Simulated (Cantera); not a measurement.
Feed: 1 mol Si, 5.5 mol HBr, held at 800 K and 0.780 bar.

Cantera equilibrium calculation (NASA polynomials, part measured and part estimated; ideal gas, pure solids and liquids). Candidate condensed phases: Br2, Si; 19 gas species. The numbers say what is thermodynamically allowed, not how fast it happens.

Base state: H2 0.444, HBr 0.333, SiBr4 0.222, SiHBr3 0.000147 (mole fractions); condensed: gas only.

Question: What changes in the equilibrium state with this change: HBr from 5.5 to 1.2 mol?

Answer: 
```tsv
species	before	after
H2	0.444	0.654
SiBr4	0.222	0.313
SiHBr3	0.000147	0.0274
HBr	0.333	0.00372
SiH2Br2	4.55e-8	0.00112
SiH3Br	<1e-9	1.62e-5
SiBr2	<1e-9	1.19e-5
SiBr3	3.06e-7	4.70e-5
Si(s), mol	0	0.694
```
The tables' values for SiBr3 are old estimates; treat these amounts as uncertain.

Question: What changes in the equilibrium state with this change: temperature from 800 K to 1450 K?

Answer: 
| species | before | after |
|---|---|---|
| HBr | 0.333 | 0.414 |
| H2 | 0.444 | 0.373 |
| SiBr4 | 0.222 | 0.153 |
| SiBr2 | <1e-9 | 0.0365 |
| SiBr3 | 3.06e-7 | 0.0157 |
| Br | 2.29e-8 | 0.000887 |
| SiH2Br2 | 4.55e-8 | 0.000171 |
| Br2 | 4.43e-9 | 1.19e-5 |
| SiHBr3 | 0.000147 | 0.00737 |
The tables' values for SiBr3 are old estimates; treat these amounts as uncertain.

Question: What changes in the equilibrium state with this change: temperature from 800 K to 1448.15 K?

Answer: 
| species | before | after |
|---|---|---|
| HBr | 0.333 | 0.413 |
| H2 | 0.444 | 0.374 |
| SiBr4 | 0.222 | 0.153 |
| SiBr2 | <1e-9 | 0.0359 |
| SiBr3 | 3.06e-7 | 0.0156 |
| Br | 2.29e-8 | 0.000869 |
| SiH2Br2 | 4.55e-8 | 0.000171 |
| Br2 | 4.43e-9 | 1.17e-5 |
The tables' values for SiBr3 are old estimates; treat these amounts as uncertain.
